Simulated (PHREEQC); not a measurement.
0.14 g of hydrous ferric oxide (600 m²/g; 0.2 weak and 0.005 strong sites per Fe, Dzombak-Morel constants, diffuse double layer) in 1 kg of water with 0.3 mol/kgw of an inert sodium salt and 5.9e-07 mol NaF and 7.4e-06 mol CdCl2, at 25 °C; the pH is set by adding NaOH or the inert anion's acid. O2 is buffered at 0.21 atm. The system is closed to CO2. No solid was allowed to form.

The numbers come from PHREEQC with the ion-association model, wateq4f.dat.

| pH | F sorbed (%) | Cd sorbed (%) | surface charge σ (C/m²) | surface potential ψ (mV) |
|---|---|---|---|---|
| 4 | 36.6 | 0.0 | 0.349 | 123 |
| 4.5 | 34.8 | 0.0 | 0.318 | 118 |
| 5 | 29.3 | 0.3 | 0.269 | 110 |
| 5.5 | 21.7 | 1.9 | 0.210 | [?] |
| 6 | 14.0 | [?] | 0.154 | 83 |
| 6.5 | 8.0 | 40.9 | 0.107 | 66 |
| 7 | [?] | 73.4 | 0.068 | 47 |
| 7.5 | 1.9 | 92.2 | 0.036 | 28 |
| 8 | 0.8 | 98.6 | 0.008 | [?] |
| 8.5 | 0.4 | 99.8 | -0.019 | -15 |
| 9 | 0.1 | 100.0 | -0.048 | -36 |
| 9.5 | 0.1 | 100.0 | -0.083 | -55 |
| 10 | 0.0 | 100.0 | -0.127 | -74 |
| 10.5 | 0.0 | 100.0 | -0.179 | -90 |
| 11 | 0.0 | 100.0 | -0.235 | -103 |
| 11.5 | 0.0 | 100.0 | -0.288 | -113 |
| 12 | 0.0 | 100.0 | -0.325 | -118 |

**Question.** Complete the blanks.

**Answer.** 
- 5.5, surface potential ψ (mV): 98
- 6, Cd sorbed (%): 11.9
- 7, F sorbed (%): 4.1
- 8, surface potential ψ (mV): 7

Complexes and solids missing from the database can't appear.
